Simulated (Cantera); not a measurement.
What does this Cantera script print?

```python
import numpy as np
import cantera as ct

gas_names = """
    C CH CH2 CH3 CH2OH CH3O CH4 CH3OH CO CO2 COOH C2 C2H CHCO,ketyl C2H2,acetylene C2H2,vinylidene
    CH2CO,ketene C2H3,vinyl CH3CO,acetyl C2H4 C2H4O,ethylen CH3CHO,ethanal CH3COOH (HCOOH)2 C2H5 C2H6
    CH3OCH3 C2H5OH C2O C3 C3H3,propargyl C3H4,allene C3H4,propyne C3H4,cyclo- C3H5,allyl C3H6,propylene
    C3H6,cyclo- C3H6O C3H7,n-propyl C3H7,i-propyl C3H8 C3H8O,1propanol C3H8O,2propanol C3O2 C4 C4H2
    C4H4,1,3-cyclo- C4H6,butadiene C4H6,2-butyne C4H6,cyclo- C4H8,1-butene C4H8,cis2-buten
    C4H8,tr2-butene C4H8,isobutene C4H8,cyclo- (CH3COOH)2 C4H9,n-butyl C4H9,i-butyl C4H9,s-butyl
    C4H9,t-butyl C4H10,isobutane C4H10,n-butane C5 C5H6,1,3cyclo- C5H8,cyclo- C5H10,1-pentene
    C5H10,cyclo- C5H11,pentyl C5H11,t-pentyl C5H12,n-pentane C5H12,i-pentane CH3C(CH3)2CH3 C6H2
    C6H5,phenyl C6H5O,phenoxy C6H6 C6H5OH,phenol C6H10,cyclo- C6H12,1-hexene C6H12,cyclo- C6H13,n-hexyl
    C7H7,benzyl C7H8 C7H8O,cresol C7H14,1-heptene C7H15,n-heptyl C7H16,n-heptane C8H8,styrene
    C8H10,ethylbenz C8H16,1-octene C8H17,n-octyl C8H18,isooctane C8H18,n-octane C9H19,n-nonyl
    C10H8,naphthale C10H21,n-decyl C12H9,o-bipheny C12H10,bipheny H HCO HO2 H2 HCHO,formaldehy HCOOH H2O
    H2O2 O OH O2 O3 Si SiC SiC2 SiC4H12 SiH SiH2 SiH3 SiH4 SiO SiO2 Si2 Si2C Si3
""".split()
cond_names = """
    C(gr) C6H6(L) C7H8(L) C8H18(L),n-octa H2O(s) H2O(L) Si(cr) Si(L) SiC(b) SiO2(Lqz) SiO2(hqz) SiO2(L)
""".split()


def load(file, names, dense=False):
    # The tables refer to 1 bar. Condensed volumes are neglected.
    table = {s.name: s for s in ct.Species.list_from_file(file)}
    out = []
    for n in names:
        d = dict(table[n].input_data)
        d["thermo"] = dict(d["thermo"], **{"reference-pressure": 1e5})
        if dense:
            d["equation-of-state"] = {"model": "constant-volume", "density": "1e6 g/cm^3"}
        out.append(ct.Species.from_dict(d))
    return out


gas = ct.Solution(thermo="ideal-gas", species=load("nasa_gas.yaml", gas_names))
cond = {s.name: ct.Solution(thermo="fixed-stoichiometry", species=[s], name=s.name)
        for s in load("nasa_condensed.yaml", cond_names, dense=True)}
atoms = {
    'Si': {'Si': 1},
    'H2O': {'H': 2, 'O': 1},
    'CO': {'C': 1, 'O': 1},
}
top_T = {'C(gr)': 4500, 'SiC(b)': 3050}  # K; cautious upper limits of use, not melting points


def equilibrate(T, P, feed):
    n = {}
    for name, mol in feed.items():
        for a, k in atoms[name].items():
            n[a] = n.get(a, 0.0) + k * mol
    gas.TPX = T, P, n
    mass = sum(n.values()) * gas.mean_molecular_weight
    gas.equilibrate("TP")
    valid = [c for c in cond.values() if c.min_temp <= T <= top_T.get(c.name, c.max_temp)]
    mix = ct.Mixture([(gas, mass / gas.mean_molecular_weight)] + [(c, 0.0) for c in valid])
    mix.T, mix.P = T, P
    mix.equilibrate("TP", solver="vcs", rtol=1e-11, max_steps=5000)
    return mix


results = []
P = 81000  # Pa
for T in [750, 825, 900, 975, 1050, 1125, 1200, 1275, 1350, 1425, 1500]:
    for m in [0.056, 0.095, 0.16, 0.27, 0.46, 0.79, 1.3, 2.3, 3.8, 6.5, 11, 19]:
        feed = {'Si': 1, 'H2O': m, 'CO': 15}  # mol
        mix = equilibrate(T, P, feed)
        results.append((T, P, feed, dict(zip(mix.species_names, mix.species_moles))))

for T, P, feed, n in results:
    print(f"{T:7g} {feed['H2O']:10.4g}  " + (" + ".join(c for c in cond_names if n.get(c, 0) > 1e-12) or "gas only"))
```

It prints:

```
    750      0.056  C(gr) + SiO2(Lqz)
    750      0.095  C(gr) + SiO2(Lqz)
    750       0.16  C(gr) + SiO2(Lqz)
    750       0.27  C(gr) + SiO2(Lqz)
    750       0.46  C(gr) + SiO2(Lqz)
    750       0.79  C(gr) + SiO2(Lqz)
    750        1.3  C(gr) + SiO2(Lqz)
    750        2.3  C(gr) + SiO2(Lqz)
    750        3.8  C(gr) + SiO2(Lqz)
    750        6.5  C(gr) + SiO2(Lqz)
    750         11  C(gr) + SiO2(Lqz)
    750         19  C(gr) + SiO2(Lqz)
    825      0.056  C(gr) + SiO2(Lqz)
    825      0.095  C(gr) + SiO2(Lqz)
    825       0.16  C(gr) + SiO2(Lqz)
    825       0.27  C(gr) + SiO2(Lqz)
    825       0.46  C(gr) + SiO2(Lqz)
    825       0.79  C(gr) + SiO2(Lqz)
    825        1.3  C(gr) + SiO2(Lqz)
    825        2.3  C(gr) + SiO2(Lqz)
    825        3.8  C(gr) + SiO2(Lqz)
    825        6.5  C(gr) + SiO2(Lqz)
    825         11  C(gr) + SiO2(Lqz)
    825         19  SiO2(Lqz)
    900      0.056  C(gr) + SiO2(hqz)
    900      0.095  C(gr) + SiO2(hqz)
    900       0.16  C(gr) + SiO2(hqz)
    900       0.27  C(gr) + SiO2(hqz)
    900       0.46  C(gr) + SiO2(hqz)
    900       0.79  C(gr) + SiO2(hqz)
    900        1.3  C(gr) + SiO2(hqz)
    900        2.3  C(gr) + SiO2(hqz)
    900        3.8  C(gr) + SiO2(hqz)
    900        6.5  C(gr) + SiO2(hqz)
    900         11  C(gr) + SiO2(hqz)
    900         19  SiO2(hqz)
    975      0.056  C(gr) + SiO2(hqz)
    975      0.095  C(gr) + SiO2(hqz)
    975       0.16  C(gr) + SiO2(hqz)
    975       0.27  C(gr) + SiO2(hqz)
    975       0.46  C(gr) + SiO2(hqz)
    975       0.79  C(gr) + SiO2(hqz)
    975        1.3  C(gr) + SiO2(hqz)
    975        2.3  C(gr) + SiO2(hqz)
    975        3.8  C(gr) + SiO2(hqz)
    975        6.5  C(gr) + SiO2(hqz)
    975         11  SiO2(hqz)
    975         19  SiO2(hqz)
   1050      0.056  C(gr) + SiO2(hqz)
   1050      0.095  C(gr) + SiO2(hqz)
   1050       0.16  C(gr) + SiO2(hqz)
   1050       0.27  C(gr) + SiO2(hqz)
   1050       0.46  C(gr) + SiO2(hqz)
   1050       0.79  C(gr) + SiO2(hqz)
   1050        1.3  C(gr) + SiO2(hqz)
   1050        2.3  C(gr) + SiO2(hqz)
   1050        3.8  C(gr) + SiO2(hqz)
   1050        6.5  SiO2(hqz)
   1050         11  SiO2(hqz)
   1050         19  SiO2(hqz)
   1125      0.056  C(gr) + SiO2(hqz)
   1125      0.095  C(gr) + SiO2(hqz)
   1125       0.16  C(gr) + SiO2(hqz)
   1125       0.27  C(gr) + SiO2(hqz)
   1125       0.46  C(gr) + SiO2(hqz)
   1125       0.79  C(gr) + SiO2(hqz)
   1125        1.3  C(gr) + SiO2(hqz)
   1125        2.3  C(gr) + SiO2(hqz)
   1125        3.8  SiO2(hqz)
   1125        6.5  SiO2(hqz)
   1125         11  SiO2(hqz)
   1125         19  SiO2(hqz)
   1200      0.056  C(gr) + SiO2(hqz)
   1200      0.095  C(gr) + SiO2(hqz)
   1200       0.16  C(gr) + SiO2(hqz)
   1200       0.27  C(gr) + SiO2(hqz)
   1200       0.46  C(gr) + SiO2(hqz)
   1200       0.79  C(gr) + SiO2(hqz)
   1200        1.3  C(gr) + SiO2(hqz)
   1200        2.3  SiO2(hqz)
   1200        3.8  SiO2(hqz)
   1200        6.5  SiO2(hqz)
   1200         11  SiO2(hqz)
   1200         19  SiO2(hqz)
   1275      0.056  C(gr) + SiO2(hqz)
   1275      0.095  C(gr) + SiO2(hqz)
   1275       0.16  C(gr) + SiO2(hqz)
   1275       0.27  C(gr) + SiO2(hqz)
   1275       0.46  C(gr) + SiO2(hqz)
   1275       0.79  C(gr) + SiO2(hqz)
   1275        1.3  C(gr) + SiO2(hqz)
   1275        2.3  SiO2(hqz)
   1275        3.8  SiO2(hqz)
   1275        6.5  SiO2(hqz)
   1275         11  SiO2(hqz)
   1275         19  SiO2(hqz)
   1350      0.056  C(gr) + SiO2(hqz)
   1350      0.095  C(gr) + SiO2(hqz)
   1350       0.16  C(gr) + SiO2(hqz)
   1350       0.27  C(gr) + SiO2(hqz)
   1350       0.46  C(gr) + SiO2(hqz)
   1350       0.79  C(gr) + SiO2(hqz)
   1350        1.3  C(gr) + SiO2(hqz)
   1350        2.3  SiO2(hqz)
   1350        3.8  SiO2(hqz)
   1350        6.5  SiO2(hqz)
   1350         11  SiO2(hqz)
   1350         19  SiO2(hqz)
   1425      0.056  C(gr) + SiO2(hqz)
   1425      0.095  C(gr) + SiO2(hqz)
   1425       0.16  C(gr) + SiO2(hqz)
   1425       0.27  C(gr) + SiO2(hqz)
   1425       0.46  C(gr) + SiO2(hqz)
   1425       0.79  C(gr) + SiO2(hqz)
   1425        1.3  C(gr) + SiO2(hqz)
   1425        2.3  SiO2(hqz)
   1425        3.8  SiO2(hqz)
   1425        6.5  SiO2(hqz)
   1425         11  SiO2(hqz)
   1425         19  SiO2(hqz)
   1500      0.056  C(gr) + SiO2(hqz)
   1500      0.095  C(gr) + SiO2(hqz)
   1500       0.16  C(gr) + SiO2(hqz)
   1500       0.27  C(gr) + SiO2(hqz)
   1500       0.46  C(gr) + SiO2(hqz)
   1500       0.79  C(gr) + SiO2(hqz)
   1500        1.3  C(gr) + SiO2(hqz)
   1500        2.3  SiO2(hqz)
   1500        3.8  SiO2(hqz)
   1500        6.5  SiO2(hqz)
   1500         11  SiO2(hqz)
   1500         19  SiO2(hqz)
```

Equilibrium computed with Cantera from the NASA thermochemical tables; the gas is ideal and each condensed phase is pure. The tables hold silica as quartz up to 1696 K and as liquid above; real silica turns to tridymite and cristobalite and melts near 1996 K. Gases not in the tables: Si(OH)4.
